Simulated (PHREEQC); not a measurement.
Predominance of Fe at 25 °C: total Fe 0.0009 mol/kgw, in an inert sodium salt; pH is set by adding NaOH or an inert acid, and the ionic strength runs from 0.0041 to 0.14 mol/kgw over the map. No CO2 enters from the air. The second axis is pe, inside the stability field of water, with full redox equilibrium. Only these solids could form: Goethite, Magnetite.  Each point names the form that holds most of the Fe.

Computed with PHREEQC (ion-association model, wateq4f.dat).

Q: Which form predominates at each of these points? (1) pH 6, pe 5 (Eh 0.30 V); (2) pH 12, pe -8.5 (Eh -0.50 V); (3) pH 3, pe 2 (Eh 0.12 V); (4) pH 1, pe 0.5 (Eh 0.03 V); (5) pH 6, pe 2 (Eh 0.12 V); (6) pH 10, pe -5.5 (Eh -0.33 V).

A: (1) Goethite (solid); (2) Magnetite (solid); (3) Fe+2; (4) Fe+2; (5) Goethite (solid); (6) Magnetite (solid).

Phases and species missing from the database can't appear, and slow reactions may keep a real system off this map.  Solid Fe(OH)2 and iron metal are not in the database.
